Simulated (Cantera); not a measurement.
Charge: 1 mol Si, 3 mol HBr, at 1.20 mbar.

These are equilibrium values from Cantera (NASA tables, ideal gas, pure condensed phases), not measurements of a reactor. Candidate condensed phases: Br2, Si; 19 gas species. Equilibrium is a limit: real reactors are often held back by kinetics, nucleation or transport. All values below are at 550 K.

Base state: H2 0.665, SiBr4 0.331, SiHBr3 0.00378, HBr 0.000216, SiH2Br2 1.98e-5 (mole fractions); condensed: Si(s).

Problem. What changes in the equilibrium state with this change: pressure from 1.20 mbar to 0.350 bar?

Solution. 
```json
[
 {"species": "H2", "before": "0.665", "after": "0.661"},
 {"species": "SiBr4", "before": "0.331", "after": "0.323"},
 {"species": "SiHBr3", "before": "0.00378", "after": "0.0153"},
 {"species": "SiH2Br2", "before": "1.98e-5", "after": "0.000332"},
 {"species": "HBr", "before": "0.000216", "after": "5.19e-5"},
 {"species": "Si(s), mol", "before": "0.248", "after": "0.241"}
]
```
